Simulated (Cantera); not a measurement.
# Premixed flame

A freely propagating, adiabatic, planar premixed flame of 4.18 % C2H4, 16.9 % O2, 63.5 % N2, 15.4 % CO2, equivalence ratio 0.74, unburnt at 650 K and 0.133 bar; multicomponent+Soret transport, grid criteria slope 0.08 and curve 0.16, no radiation.

Detailed kinetics in Cantera: GRI-Mech 3.0 (53 species, 325 reactions). GRI-Mech 3.0 was tuned for natural gas; its chemistry of ethylene as a main component is partial and can be far from experiment. Burning velocities carry a grid error of a few per cent, more on coarse grids.

```tsv
z (mm)	T (K)	u (m/s)	x C2H4	x O2	x CO2	x H2O2	x CH2CO	x CH3
-7.60	650	1.69	0.0417	0.169	0.154	1.34e-8	<1e-8	<1e-8
-5.07	650	1.69	0.0417	0.169	0.154	2.09e-7	2.91e-8	4.40e-8
-3.80	651	1.69	0.0417	0.169	0.154	1.04e-6	1.99e-7	1.91e-7
-2.53	659	1.72	0.0415	0.168	0.155	9.01e-6	3.92e-6	1.42e-6
-1.27	798	2.09	0.0362	0.155	0.156	6.62e-5	0.000239	7.84e-5
-0.633	1074	2.85	0.0228	0.128	0.158	6.59e-5	0.00120	0.000355
0	1379	3.71	0.00634	0.0956	0.162	8.85e-6	0.00146	0.000411
0.633	1520	4.11	0.000473	0.0759	0.169	2.57e-7	0.000357	7.04e-5
1.27	1549	4.19	1.35e-5	0.0683	0.176	1.73e-7	2.83e-5	3.58e-6
2.53	1572	4.24	<1e-8	0.0632	0.185	1.65e-7	7.53e-8	1.07e-8
5.07	1604	4.31	<1e-8	0.0603	0.192	1.44e-7	<1e-8	<1e-8
10.1	1648	4.41	<1e-8	0.0585	0.197	1.14e-7	<1e-8	<1e-8
20.3	1705	4.55	<1e-8	0.0567	0.201	8.01e-8	<1e-8	<1e-8
```
x: mole fraction of selected species; z is measured from the peak of heat release.

```yaml
laminar_burning_velocity: 169 cm/s
thermal_thickness: 2.53 mm
peak x(H2O2): 7.59e-5
peak x(CH2CO): 0.00166
peak x(CH3): 0.000472
grid_points: 164
```
